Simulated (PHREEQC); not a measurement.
PHREEQC input (Pitzer model, pitzer.dat):

```
SOLUTION 1
  temp 38
  units mol/kgw
  pH 7 charge
  S(6) 0.36
  Na 0.72
END
```

Output (species under 1e-12 mol/kgw left out):

```
Initial solution 1.

-----------------------------Solution composition------------------------------

	Elements           Molality       Moles

	Na                7.200e-01   7.200e-01
	S(6)              3.600e-01   3.600e-01

----------------------------Description of solution----------------------------

                                       pH  =   7.187      Charge balance
                                       pe  =   4.000
    Specific Conductance (µS/cm,  38°C)  = 57843
                        Density (g/cm³)  =   1.03609
                               Volume (L)  =   1.01452
                        Activity of water  =   0.986
                 Ionic strength (mol/kgw)  =   1.080e+00
                       Mass of water (kg)  =   1.000e+00
                 Total alkalinity (eq/kg)  =   1.873e-16
                       Temperature (°C)  =  38.00
                  Electrical balance (eq)  =  -8.588e-13
 Percent error, 100*(Cat-|An|)/(Cat+|An|)  =  -0.00
                               Iterations  =   9
                         Gamma iterations  =   4
                      Osmotic coefficient  =   0.71573
                         Density of water  =   0.99296
                                  Total H  = 1.110124e+02
                                  Total O  = 5.694622e+01

----------------------------Distribution of species----------------------------

                                                    MacInnes  MacInnes
                                MacInnes       Log       Log       Log    mole V
   Species          Molality    Activity  Molality  Activity     Gamma  cm³/mol

   OH-             6.640e-07   3.886e-07    -6.178    -6.410    -0.233     -1.56
   H+              1.427e-07   6.507e-08    -6.846    -7.187    -0.341      0.00
   H2O             5.551e+01   9.862e-01     1.744    -0.006     0.000     18.14
Na            7.200e-01
   Na+             7.200e-01   3.878e-01    -0.143    -0.411    -0.269      0.19
S(6)          3.600e-01
   SO4-2           3.600e-01   3.385e-02    -0.444    -1.470    -1.027     20.27
   HSO4-           5.213e-07   3.035e-07    -6.283    -6.518    -0.235     41.88

------------------------------Saturation indices-------------------------------

  Phase               SI** log IAP   log K(311 K,   1 atm)

  H2O(g)           -1.19     -0.01    1.18  H2O
  Mirabilite       -1.62     -2.35   -0.74  Na2SO4:10H2O
  Thenardite       -1.93     -2.29   -0.36  Na2SO4

**For a gas, SI = log10(fugacity). Fugacity = pressure * phi / 1 atm.
  For ideal gases, phi = 1.
```

This is a speciation only: nothing precipitates in the calculation. Constants without temperature data keep their 25 °C values here. Rows of some solids may be left out of the saturation table. The pe isn't typed and stays at its default of 4, so the indices of metals, sulfur and redox gases mean little. Solids whose constants lack an enthalpy keep their 25 °C log K in the table.
